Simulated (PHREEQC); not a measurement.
PHREEQC input (ion-association model, wateq4f.dat):

```
SOLUTION 1
  temp 20
  units mol/kgw
  pH 7 charge
  N(5) 0.17
  Li 0.17
END
```

Output (species under 1e-10 mol/kgw left out):

```
Initial solution 1.

-----------------------------Solution composition------------------------------

	Elements           Molality       Moles

	Li                1.700e-01   1.700e-01
	N(5)              1.700e-01   1.700e-01

----------------------------Description of solution----------------------------

                                       pH  =   7.062      Charge balance
                                       pe  =   4.000
                        Activity of water  =   0.994
                 Ionic strength (mol/kgw)  =   1.700e-01
                       Mass of water (kg)  =   1.000e+00
                 Total alkalinity (eq/kg)  =   7.876e-18
                       Temperature (°C)  =  20.00
                  Electrical balance (eq)  =  -3.503e-12
 Percent error, 100*(Cat-|An|)/(Cat+|An|)  =  -0.00
                               Iterations  =   4
                                  Total H  = 1.110124e+02
                                  Total O  = 5.601622e+01

----------------------------Distribution of species----------------------------

                                               Log       Log       Log    mole V
   Species          Molality    Activity  Molality  Activity     Gamma  cm³/mol

   OH-             1.078e-07   7.779e-08    -6.968    -7.109    -0.142     (0)
   H+              1.078e-07   8.677e-08    -6.968    -7.062    -0.094      0.00
   H2O             5.551e+01   9.942e-01     1.744    -0.003     0.000     18.05
Li            1.700e-01
   Li+             1.700e-01   1.304e-01    -0.770    -0.885    -0.115     (0)
N(5)          1.700e-01
   NO3-            1.700e-01   1.208e-01    -0.770    -0.918    -0.148     (0)

------------------------------Saturation indices-------------------------------

  Phase               SI** log IAP   log K(293 K,   1 atm)

  H2(g)           -22.12    -25.25   -3.13  H2
  H2O(g)           -1.64     -0.00    1.64  H2O
  O2(g)           -40.67    -43.52   -2.85  O2

**For a gas, SI = log10(fugacity). Fugacity = pressure * phi / 1 atm.
  For ideal gases, phi = 1.
```

Precipitation was switched off in this run. Complexes and solids missing from the database can't appear. Rows of some solids may be left out of the saturation table. The pe isn't typed and stays at its default of 4, so the indices of metals, sulfur and redox gases mean little.
